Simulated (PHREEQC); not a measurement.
Silver or lead bath: an equilibrium model

Consider water at 25 °C with 0.0013 mol Ag2SO4, 0.018 mol NaNO3, 0.04 mol Zn(NO3)2 and 0.00088 mol NaCl per kg of water. Closed to the air; pH follows from the charge balance.

Computed with PHREEQC (ion-association model, wateq4f.dat).

### Question
Give the saturation index SI = log(IAP/K) of Zn(OH)2-e (Zn(OH)2), Goslarite (ZnSO4:7H2O), Cerargyrite (AgCl), Zn(OH)2-a (Zn(OH)2), Zincite(c) (ZnO), before anything precipitates. Which could form?

### Answer
Zn(OH)2-e -2.56; Goslarite -3.59; Cerargyrite +3.24; Zn(OH)2-a -3.51; Zincite(c) -2.20. Supersaturated: Cerargyrite. (pH 5.39.)
